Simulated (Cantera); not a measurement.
Predominance diagram of Al at 1452 °C against the partial pressures of O2 and N2 (log10, bar). Cantera with NASA thermochemical tables; ideal gases at 1 bar, condensed phases pure. Candidates: Al(l), AlN(s), Al2O3(s). Only these pure phases compete in this equilibrium. 

```
log p(N2) \ log p(O2)
        columns: -18, -17.2, -16.4, -15.5, -14.7, -13.9, -13.1, -12.3, -11.5, -10.6, -9.8, -9, -8.2, -7.4, -6.5, -5.7, -4.9, -4.1, -3.3, -2.5, -1.6, -0.8, 0
      0  A B B B B B B B B B B B B B B B B B B B B B B
   -0.8  B B B B B B B B B B B B B B B B B B B B B B B
   -1.6  B B B B B B B B B B B B B B B B B B B B B B B
   -2.3  B B B B B B B B B B B B B B B B B B B B B B B
   -3.1  B B B B B B B B B B B B B B B B B B B B B B B
   -3.9  B B B B B B B B B B B B B B B B B B B B B B B
   -4.7  B B B B B B B B B B B B B B B B B B B B B B B
   -5.4  B B B B B B B B B B B B B B B B B B B B B B B
   -6.2  B B B B B B B B B B B B B B B B B B B B B B B
     -7  B B B B B B B B B B B B B B B B B B B B B B B
```

A: AlN(s); B: Al2O3(s).
